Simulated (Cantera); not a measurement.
**Adiabatic ignition**

An adiabatic, constant-pressure homogeneous reactor starts with 5.99 % C2H4, 19.8 % O2, 74.3 % N2, at 1300 K and 18.0 bar.

Detailed kinetics in Cantera: GRI-Mech 3.0 (53 species, 325 reactions). GRI-Mech 3.0 was tuned for natural gas; its chemistry of ethylene as a main component is partial and can be far from experiment. The pressure lies above the range GRI-Mech 3.0 was tuned for (to about 10 atm).

```csv
t (s),T (K),x C2H4,x O2,x CH2,x N2O,x H2,x NO,x H2O
2.00e-6,1300,0.0599,0.198,<1e-12,<1e-12,4.20e-8,<1e-12,6.69e-11
7.52e-6,1300,0.0599,0.198,<1e-12,<1e-12,1.58e-7,<1e-12,4.47e-10
2.83e-5,1300,0.0599,0.198,<1e-12,<1e-12,5.96e-7,<1e-12,6.17e-9
0.000106,1300,0.0599,0.198,2.45e-12,1.13e-10,4.80e-6,<1e-12,6.40e-6
0.000399,2897,<1e-12,0.0246,<1e-12,3.06e-6,0.00496,0.0124,0.105
0.00150,2894,<1e-12,0.0241,<1e-12,3.09e-6,0.00498,0.0136,0.105
0.00565,2894,<1e-12,0.0241,<1e-12,3.09e-6,0.00498,0.0136,0.105
0.0212,2894,<1e-12,0.0241,<1e-12,3.09e-6,0.00498,0.0136,0.105
0.0798,2894,<1e-12,0.0241,<1e-12,3.09e-6,0.00498,0.0136,0.105
0.300,2894,<1e-12,0.0241,<1e-12,3.09e-6,0.00498,0.0136,0.105
```
x: mole fraction; the columns are a selection and need not sum to one.

```json
{
 "time_of_steepest_temperature_rise": "0.122 ms",
 "temperature at 0.300 s": "2894 K",
 "equilibrium_temperature": "2894 K",
 "x(C2H4) at 0.300 s": "<1e-12 (gas-phase equilibrium <1e-12)",
 "x(O2) at 0.300 s": "0.0241 (gas-phase equilibrium 0.0241)",
 "x(CH2) at 0.300 s": "<1e-12 (gas-phase equilibrium <1e-12)"
}
```
